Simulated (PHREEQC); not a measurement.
Part of a PHREEQC output (ion-association model, wateq4f.dat) (species under 1e-09 mol/kgw left out):

```
Initial solution 1.

-----------------------------Solution composition------------------------------

	Elements           Molality       Moles

	Cl                7.100e-02   7.100e-02
	F                 6.913e-02   6.913e-02
	Na                1.300e-04   1.300e-04

----------------------------Description of solution----------------------------

                                       pH  =   1.219      Charge balance
                                       pe  =   4.000
                        Activity of water  =   0.997
                 Ionic strength (mol/kgw)  =   7.195e-02
                       Mass of water (kg)  =   1.000e+00
                 Total alkalinity (eq/kg)  =  -1.400e-01
                       Temperature (°C)  =  20.00
                  Electrical balance (eq)  =  -3.572e-13
 Percent error, 100*(Cat-|An|)/(Cat+|An|)  =  -0.00
                               Iterations  =  10
                                  Total H  = 1.111524e+02
                                  Total O  = 5.550622e+01

----------------------------Distribution of species----------------------------

                                               Log       Log       Log    mole V
   Species          Molality    Activity  Molality  Activity     Gamma  cm³/mol

   H+              7.182e-02   6.033e-02    -1.144    -1.219    -0.076      0.00
   H2O             5.551e+01   9.965e-01     1.744    -0.002     0.000     18.05
Cl            7.100e-02
   Cl-             7.100e-02   5.605e-02    -1.149    -1.251    -0.103     (0)
F             6.913e-02
   HF              5.133e-02   5.219e-02    -1.290    -1.282     0.007     (0)
   H2F2            8.344e-03   8.483e-03    -2.079    -2.071     0.007     (0)
   F-              8.007e-04   6.306e-04    -3.097    -3.200    -0.104     (0)
   HF2-            1.538e-04   1.211e-04    -3.813    -3.917    -0.104     (0)
   NaF             3.727e-08   3.790e-08    -7.429    -7.421     0.007     (0)
Na            1.300e-04
   Na+             1.300e-04   1.044e-04    -3.886    -3.981    -0.095     (0)
   NaF             3.727e-08   3.790e-08    -7.429    -7.421     0.007     (0)

------------------------------Saturation indices-------------------------------

  Phase               SI** log IAP   log K(293 K,   1 atm)

  H2(g)           -10.44    -13.57   -3.13  H2
  H2O(g)           -1.64     -0.00    1.64  H2O
  Halite           -6.80     -5.23    1.57  NaCl
  O2(g)           -64.04    -66.89   -2.85  O2

**For a gas, SI = log10(fugacity). Fugacity = pressure * phi / 1 atm.
  For ideal gases, phi = 1.
```

Problem. What share of the F does its main species hold, and what mean charge does dissolved F carry?

Solution. HF holds 74 % of the F; over all its species the charge per F is -0.01.

This is a speciation only: nothing precipitates in the calculation. Complexes and solids missing from the database can't appear. wateq4f.dat counts part of the HF as a dimer, H2F2, which phreeqc.dat doesn't know; its constant is uncertain. Rows of some solids may be left out of the saturation table. The pe isn't typed and stays at its default of 4, so the indices of metals, sulfur and redox gases mean little.
